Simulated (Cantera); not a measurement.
An isothermal, constant-pressure homogeneous reactor starts with 21.3 % CH4, 78.7 % CO2, at 1823 K and 13.0 bar.

Computed with Cantera and GRI-Mech 3.0 (53 species, 325 reactions). The pressure lies above the range GRI-Mech 3.0 was tuned for (to about 10 atm).

x: mole fraction; the columns are a selection and need not sum to one.

| t (s) | x CH4 | x CO2 | x OH | x H2O2 | x CO | x C2H | x CH2O |
|---|---|---|---|---|---|---|---|
| 9.00e-5 | 0.169 | 0.760 | 1.12e-6 | 1.24e-12 | 0.00834 | 4.09e-8 | 5.88e-5 |
| 0.000251 | … | 0.701 | … | 4.08e-12 | … | … | … |
| 0.000700 | 0.0702 | 0.586 | 4.00e-6 | 1.51e-11 | 0.113 | 2.27e-7 | 3.92e-5 |
| 0.00195 | 0.0234 | 0.440 | 7.66e-6 | 5.43e-11 | 0.232 | 3.49e-7 | 4.39e-5 |
| 0.00545 | 0.0103 | 0.347 | 7.96e-6 | 5.85e-11 | 0.331 | 2.46e-7 | 2.15e-5 |
| 0.0152 | 0.00755 | 0.275 | 6.07e-6 | 3.41e-11 | 0.418 | 8.38e-8 | 7.10e-6 |
| 0.0424 | 0.00324 | 0.228 | 4.99e-6 | 2.30e-11 | 0.473 | 1.18e-8 | 1.74e-6 |
| 0.118 | 0.000174 | 0.215 | 4.72e-6 | 2.06e-11 | 0.487 | 6.76e-11 | 3.45e-7 |
| 0.330 | 1.01e-7 | 0.214 | 4.79e-6 | 2.12e-11 | 0.487 | <1e-12 | 2.88e-7 |
| 0.921 | 9.80e-8 | 0.214 | 4.79e-6 | 2.12e-11 | 0.487 | <1e-12 | 2.88e-7 |
| 2.57 | 9.80e-8 | 0.214 | 4.79e-6 | 2.12e-11 | 0.487 | <1e-12 | 2.88e-7 |
| 7.17 | 9.80e-8 | 0.214 | 4.79e-6 | 2.12e-11 | 0.487 | <1e-12 | 2.88e-7 |
| 20.0 | 9.80e-8 | 0.214 | 4.79e-6 | 2.12e-11 | 0.487 | <1e-12 | 2.88e-7 |

Some entries are withheld; supply them.


- 0.000251, x CH4: 0.125
- 0.000251, x OH: 2.05e-6
- 0.000251, x CO: 0.0357
- 0.000251, x C2H: 1.23e-7
- 0.000251, x CH2O: 4.29e-5
